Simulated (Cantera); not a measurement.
An isothermal, constant-pressure homogeneous reactor starts with 2.23 % C₂H₆, 0.901 % O₂, 96.9 % N₂, equivalence ratio 8.7, at 1448 K and 1.90 bar.

Model: GRI-Mech 3.0 (53 species, 325 reactions), integrated in Cantera. GRI-Mech 3.0 stops at C3 and has no aromatics, soot or wall deposition, so with more carbon than oxygen in the feed, carbon stays in small species such as C2H2 where larger ones or solid carbon would form.

x: mole fraction; the columns are a selection and need not sum to one.

| t (s) | x C₂H₆ | x O₂ | x H | x H₂ | x C₂H₄ |
|---|---|---|---|---|---|
| 2.00e-5 | 0.0219 | 0.00899 | 8.31e-6 | 0.000184 | 0.000206 |
| 6.19e-5 | 0.0195 | 0.00881 | 1.91e-5 | 0.00201 | 0.00221 |
| 0.000192 | 0.0117 | 0.00785 | 2.81e-5 | 0.00866 | 0.00839 |
| 0.000593 | 0.00116 | 0.00374 | 4.43e-5 | 0.0224 | 0.0112 |
| 0.00184 | 9.61e-5 | 0.00116 | 1.71e-5 | 0.0291 | 0.00531 |
| 0.00568 | 2.75e-5 | 0.000469 | 7.45e-6 | 0.0319 | 0.00226 |
| 0.0176 | [?] | [?] | [?] | 0.0331 | [?] |
| 0.0545 | 3.12e-6 | 5.71e-5 | 1.81e-6 | 0.0335 | 0.000468 |
| 0.169 | [?] | [?] | 1.22e-6 | 0.0337 | 0.000411 |
| 0.522 | 1.37e-6 | 3.63e-8 | 1.16e-6 | 0.0339 | 0.000413 |
| 1.62 | 1.20e-6 | <1e-12 | 1.18e-6 | 0.0347 | 0.000425 |
| 5.00 | 9.12e-7 | <1e-12 | 1.24e-6 | 0.0362 | 0.000448 |

Some entries are withheld; supply them.


- 0.0176, x C₂H₆: 8.96e-6
- 0.0176, x O₂: 0.000188
- 0.0176, x H: 3.53e-6
- 0.0176, x C₂H₄: 0.000882
- 0.169, x C₂H₆: 1.60e-6
- 0.169, x O₂: 7.24e-6
